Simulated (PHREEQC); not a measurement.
Predominance of Ca at 25 °C: total Ca 1e-07 mol/kgw, in an inert sodium salt; pH is set by adding NaOH or an inert acid, and the ionic strength runs from 0.0010 to 0.32 mol/kgw over the map. No CO2 enters from the air. The second axis is log10 of total P in mol/kgw; Ca is present as Ca, under 0.21 atm of O2. The run lets Portlandite, Hydroxyapatite precipitate or redissolve, and no other solid.  Each point names the form that holds most of the Ca.

All values are PHREEQC results (ion-association model, wateq4f.dat), not measurements.

```
log total P | pH from 1 to 9 in steps of 0.5
  -1.2 | A A A A A A A A A A A A B B B C C
 -1.62 | A A A A A A A A A A A A B B B B C
 -2.03 | A A A A A A A A A A A A A A B B C
 -2.45 | A A A A A A A A A A A A A A A A C
 -2.87 | A A A A A A A A A A A A A A A A A
 -3.28 | A A A A A A A A A A A A A A A A A
  -3.7 | A A A A A A A A A A A A A A A A A
 -4.12 | A A A A A A A A A A A A A A A A A
 -4.53 | A A A A A A A A A A A A A A A A A
 -4.95 | A A A A A A A A A A A A A A A A A
 -5.37 | A A A A A A A A A A A A A A A A A
 -5.78 | A A A A A A A A A A A A A A A A A
  -6.2 | A A A A A A A A A A A A A A A A A
```

Key: A = Ca+2, B = CaHPO4 (aq), C = CaPO4-.

Phases and species missing from the database can't appear, and slow reactions may keep a real system off this map. H3PO4, which wateq4f.dat lacks, is added to it with the constant of phreeqc.dat.
